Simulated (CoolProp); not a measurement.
A single-stage vapour-compression cycle with the fluid: evaporating at 195.15 K (dew point), condensing at 234.15 K (bubble point), superheat 8 K, subcooling 0 K, compressor efficiency 0.85, no pressure losses. The same conditions are run with several fluids, on thermodynamics alone (safety and materials aside).

Computed with CoolProp (reference Helmholtz-energy equation of state of each fluid (ethylene: Smukala 2000; ethane: Bücker 2006; R22: Kamei 1995; R13: Platzer 1990; fluoroethane (R161): Wu 2012; CHF3 (R23): Penoncello 2003)). The equations of Platzer and Polt are older, rougher fits.

| fluid | cooling COP | pressure ratio | discharge temperature (K) | refrigerating effect (kJ/kg) | volumetric capacity (kJ/m³) |
|---|---|---|---|---|---|
| ethylene | 3.28 | 4.03 | 290.2 | 349 | [?] |
| ethane | 3.47 | 4.63 | 282.0 | [?] | 1240 |
| R22 | 3.55 | 9.21 | 307.4 | [?] | 134 |
| R13 | 3.46 | 5.15 | 269.5 | 115 | 901 |
| fluoroethane (R161) | 3.58 | 9.44 | 304.6 | 398 | 114 |
| CHF3 (R23) | 3.41 | 5.77 | 293.4 | 191 | 1050 |

Task: What belongs in the gaps?

Result: 
- ethylene, volumetric capacity (kJ/m³): 2320
- ethane, refrigerating effect (kJ/kg): 385
- R22, refrigerating effect (kJ/kg): 218
